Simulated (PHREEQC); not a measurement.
0.024 g of hydrous ferric oxide (600 m²/g; 0.2 weak and 0.005 strong sites per Fe, Dzombak-Morel constants, diffuse double layer) in 1 kg of water with 0.01 mol/kgw of an inert sodium salt and 0.14 mmol/kgw NaAsO2, at 25 °C; the pH is set by adding NaOH or the inert anion's acid. No oxygen is let in. No CO2 enters from the air. No solid was allowed to form.

Base run: PHREEQC, ion-association model, wateq4f.dat. Each further column changes one thing. The table gives surface potential ψ (mV).

```
pH   base  background salt from 0.01 to 0.001 mol/kgw  oxide from 0.024 to 0.12 g/kgw
---  ----  ------------------------------------------  ------------------------------
3     171                                         191                             183
4     141                                         163                             166
5     106                                         128                             138
5.5    89                                         109                             121
6.5    53                                          70                              80
7.5    19                                          28                              32
8.5   -13                                         -18                             -20
9     -33                                         -43                             -46
10    -86                                         -99                             -94
11   -139                                        -151                            -140
```

The oxide is taken as insoluble; below pH 4 it would dissolve.
